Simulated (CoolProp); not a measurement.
A single-stage vapour-compression cycle with R1123: evaporating at 227.15 K (dew point), condensing at 259.15 K (bubble point), superheat 5 K, subcooling 0 K, compressor efficiency 0.6, no pressure losses. Each further row changes one setting.

The numbers come from the reference Helmholtz-energy equation of state, Akasaka 2020 in CoolProp.

```
case                              cooling COP  pressure ratio  discharge temperature (K)  refrigerating effect (kJ/kg)  volumetric capacity (kJ/m³)
--------------------------------  -----------  --------------  -------------------------  ----------------------------  ---------------------------
as stated                                3.64            3.36                      298.4                           175                         1640
evaporating temperature 232.15 K         4.50            2.71                      292.1                           177                         2050
condensing temperature 254.15 K          4.43            2.84                      289.2                           182                         1710
subcooling 5 K                           3.79            3.36                      298.4                           182                         1710
superheat 15 K                           3.62            3.36                      309.5                           182                         1630
compressor efficiency 0.5                3.03            3.36                      308.8                           175                         1640
```
